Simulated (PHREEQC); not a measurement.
1.3 g of hydrous ferric oxide (600 m²/g; 0.2 weak and 0.005 strong sites per Fe, Dzombak-Morel constants, diffuse double layer) in 1 kg of water with 0.3 mol/kgw of an inert sodium salt and 0.018 mmol/kgw CdCl2 and 0.18 mmol/kgw NiCl2, at 25 °C; the pH is set by adding NaOH or the inert anion's acid. Oxygen is held at 0.21 atm. CO2 from the air is kept out. No solid was allowed to form.

The series has 13 steps of pH, from 4 to 12.

Equilibrium calculation in PHREEQC: ion-association model, wateq4f.dat.

### Question
Near which pH is half of the Cd sorbed, and on which side is more sorbed?

### Answer
Near pH 6.5, with more sorbed at higher pH.

### Question
Near which pH is half of the Ni sorbed, and on which side is more sorbed?

### Answer
Near pH 6.4, with more sorbed at higher pH.

Along this series the solution becomes supersaturated in solids that the run did not let form, among them Ni(OH)2. Species that the database lacks are ignored.
